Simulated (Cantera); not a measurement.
Charge: 1 mol TiO2, 0.51 mol CH4, 5.5 mol N2, equilibrated at 1977 °C and 0.100 bar.

Method: chemical equilibrium by Gibbs-energy minimisation in Cantera with the NASA 1993 tables (ideal gas, pure condensed phases). Candidate condensed phases: C, C6H6, C7H8, C8H18, H2O, Ti, TiC, TiN, TiO, TiO2, Ti2O3, Ti3O5, Ti4O7; 139 gas species. Mutual solubility and eutectic melting of coexisting phases are not modelled. TiN: taken at fixed stoichiometry. Kinetics and transport are ignored.

Base state: N2 0.779, H2 0.140, CO 0.0722, H 0.00878, H2O 0.000208, TiO 0.000194, CO2 1.97e-5, TiO2 1.04e-5 (mole fractions); condensed: TiN(s) + Ti2O3(l).

### Question
What changes in the equilibrium state with this change: CH4 from 0.51 to 1.1 mol?

### Answer
| species | before | after |
|---|---|---|
| N2 | 0.779 | 0.613 |
| H2 | 0.140 | 0.248 |
| CO | 0.0722 | 0.127 |
| H | 0.00878 | 0.0117 |
| TiO | 0.000194 | 0.000202 |
| H2O | 0.000208 | 0.000341 |
| CO2 | 1.97e-5 | 3.21e-5 |
| TiO2 | 1.04e-5 | 9.96e-6 |
| TiN(s), mol | 0.00724 | 0.401 |
| Ti2O3(l), mol | 0.496 | 0.298 |

### Question
What changes in the equilibrium state with this change: temperature from 1977 °C to 877 °C?

### Answer
```tsv
species	before	after
N2	0.779	0.780
H2	0.140	0.146
CO	0.0722	0.0732
H	0.00878	9.03e-8
TiO	0.000194	<1e-9
CH4	<1e-9	4.92e-5
TiO2	1.04e-5	<1e-9
HCN	2.75e-6	1.39e-5
H2O	0.000208	5.13e-5
TiN(s), mol	0.00724	0.149
Ti2O3(l), mol	0.496	0
Ti4O7(s), mol	0	0.213
```
Condensed phases not in the tables: Magnéli phases beyond Ti4O7.
